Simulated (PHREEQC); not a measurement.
0.13 g of hydrous ferric oxide (600 m²/g; 0.2 weak and 0.005 strong sites per Fe, Dzombak-Morel constants, diffuse double layer) in 1 kg of water with 0.1 mol/kgw of an inert sodium salt and 0.0045 mmol/kgw BaCl2, at 25 °C; the pH is set by adding NaOH or the inert anion's acid. Oxygen is held at 0.21 atm. No CO2 enters from the air. Precipitation was switched off in this run.

Base run: PHREEQC, ion-association model, wateq4f.dat. Each further column changes one thing. The table gives surface potential ψ (mV).

```tsv
pH	base	background salt from 0.1 to 0.01 mol/kgw	oxide from 0.13 to 0.65 g/kgw	9e-05 mol/kgw CdCl2 added
4	147	185	146	146
5	126	152	126	126
5.5	111	132	111	111
6.5	74	86	74	75
7	52	61	52	56
8	6	7	6	29
9	-40	-46	-42	-8
9.5	-62	-72	-64	-30
10.5	-102	-120	-103	-70
11	-118	-141	-119	-84
12	-139	-167	-141	-98
```

 In at least one series the solution becomes supersaturated in solids that the run did not let form, among them Cd(OH)2.
